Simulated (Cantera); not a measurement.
Mixture: 6.62 % C2H4, 19.9 % O2, 73.5 % N2, equivalence ratio 1.0, at 1.20 bar, adiabatic and at constant pressure. Ignition delay is the time to a rise of 400 K.

Detailed kinetics in Cantera: GRI-Mech 3.0 (53 species, 325 reactions). GRI-Mech 3.0 was tuned for natural gas; its chemistry of ethylene as a main component is partial and can be far from experiment.

Question: Predict: delay at 1250 K; delay at 1350 K; delay at 1450 K; delay at 1550 K; delay at 1650 K; delay at 1750 K; delay at 1850 K; apparent activation energy between 1650 and 1850 K.

Answer: delay at 1250 K: 0.169 ms
delay at 1350 K: 61.9 µs
delay at 1450 K: 34.2 µs
delay at 1550 K: 22.1 µs
delay at 1650 K: 15.6 µs
delay at 1750 K: 11.5 µs
delay at 1850 K: 8.86 µs
apparent activation energy between 1650 and 1850 K: 71 kJ/mol
